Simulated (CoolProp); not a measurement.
The fluid at 298.15 K and 0.932 MPa flows at 0.46 m/s in a round tube of 100 mm bore and 15 µm roughness, fully developed (64/Re and Nu = 3.66 if laminar; Colebrook and Gnielinski if turbulent). The same conditions are run with several fluids, on thermodynamics alone (safety and materials aside).

Values from CoolProp's reference Helmholtz-energy equation of state of each fluid (propylene: Lemmon 2013; methane: Setzmann 1991; CHF3 (R23): Penoncello 2003; sulfur hexafluoride: Guder 2009).

**Question.** Rank propylene, methane, CHF3 (R23), sulfur hexafluoride by Reynolds number, highest first.

**Answer.** sulfur hexafluoride (184000), propylene (98000), CHF3 (R23) (87200), methane (24900)

```csv
fluid,Darcy friction factor,pressure drop (Pa/m),heat-transfer coefficient (W/(m² K)),mass flow (kg/h)
propylene,0.0188,0.371,38.4,242
methane,0.0249,0.162,22.0,79.7
CHF3 (R23),0.0192,0.579,27.3,370
sulfur hexafluoride,0.0170,1.11,46.6,806
```

Transport values come from each fluid's own correlations; those of propylene are estimates that may be off by 10 % or more.
